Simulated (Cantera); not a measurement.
## Gas-phase reforming

An isothermal, constant-pressure homogeneous reactor starts with 38.0 % CH4, 53.1 % CO2, 6.83 % H2, 2.09 % N2, at 1700 K and 14.0 bar.

Model: GRI-Mech 3.0 (53 species, 325 reactions), integrated in Cantera. The pressure lies above the range GRI-Mech 3.0 was tuned for (to about 10 atm).

```tsv
t (s)	x CH4	x CO2	x H2	x H2O2	x C2H	x CH2	x CH2CO
1.00e-6	0.379	0.531	0.0684	<1e-12	<1e-12	9.85e-10	<1e-12
2.82e-6	0.379	0.531	0.0684	<1e-12	<1e-12	5.65e-9	6.42e-12
7.95e-6	0.379	0.531	0.0686	<1e-12	<1e-12	1.31e-8	2.01e-10
2.24e-5	0.377	0.531	0.0693	<1e-12	1.47e-12	1.88e-8	3.05e-9
6.31e-5	0.372	0.529	0.0718	<1e-12	3.68e-11	2.86e-8	3.72e-8
0.000178	0.358	0.523	0.0812	<1e-12	6.44e-10	3.42e-8	3.40e-7
0.000502	0.322	0.502	0.108	<1e-12	4.83e-9	3.02e-8	2.09e-6
0.00141	0.251	0.443	0.153	<1e-12	1.60e-8	2.60e-8	1.00e-5
0.00399	0.154	0.324	0.176	1.04e-12	3.20e-8	2.98e-8	3.46e-5
0.0112	0.0708	0.177	0.163	3.32e-12	4.87e-8	4.14e-8	7.80e-5
0.0317	0.0472	0.117	0.187	3.17e-12	4.15e-8	3.18e-8	6.58e-5
0.0893	0.0476	0.0866	0.234	1.59e-12	2.21e-8	1.61e-8	3.18e-5
0.252	0.0418	0.0584	0.291	<1e-12	8.51e-9	7.22e-9	1.22e-5
0.710	0.0277	0.0386	0.344	<1e-12	2.14e-9	3.06e-9	4.27e-6
2.00	0.0119	0.0279	0.383	<1e-12	2.74e-10	1.05e-9	1.29e-6
```
x: mole fraction; the columns are a selection and need not sum to one.

Equilibrium at this temperature and pressure: CH4 5.30e-5, CO2 0.0227, H2 0.407, H2O2 <1e-12, C2H <1e-12, CH2 4.29e-12, CH2CO 4.99e-9 (gas phase only).
